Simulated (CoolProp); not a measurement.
A single-stage vapour-compression cycle with the fluid: evaporating at 288.15 K (dew point), condensing at 323.15 K (bubble point), superheat 0 K, subcooling 8 K, compressor efficiency 0.85, no pressure losses. The same conditions are run with several fluids, on thermodynamics alone (safety and materials aside).

Model: reference Helmholtz-energy equation of state of each fluid (propyne: Polt 1992; vinyl chloride: Thol 2022; isopentane: Lemmon 2006; R143a: Lemmon and Jacobsen 2000; propane: Lemmon 2009; R407C: Lemmon 2003), in CoolProp. The equations of Platzer and Polt are older, rougher fits. Blends and air are pseudo-pure fits.

| fluid | cooling COP | pressure ratio | discharge temperature (K) | refrigerating effect (kJ/kg) | volumetric capacity (kJ/m³) |
|---|---|---|---|---|---|
| propyne | 6.42 | 2.63 | 338.8 | 415 | (withheld) |
| vinyl chloride | 6.46 | 2.70 | 345.5 | 289 | 2330 |
| isopentane | 6.43 | 3.23 | 323.1 | (withheld) | (withheld) |
| R143a | 5.62 | 2.39 | (withheld) | 127 | 5450 |
| propane | 6.00 | 2.34 | 329.5 | 278 | 4400 |
| R407C | 5.06 | 2.93 | 341.8 | 153 | 4920 |

Task: Fill in the missing entries.

Result: 
- propyne, volumetric capacity (kJ/m³): 3290
- isopentane, refrigerating effect (kJ/kg): 291
- isopentane, volumetric capacity (kJ/m³): 575
- R143a, discharge temperature (K): 331.3

The compression ends wet for: isopentane.
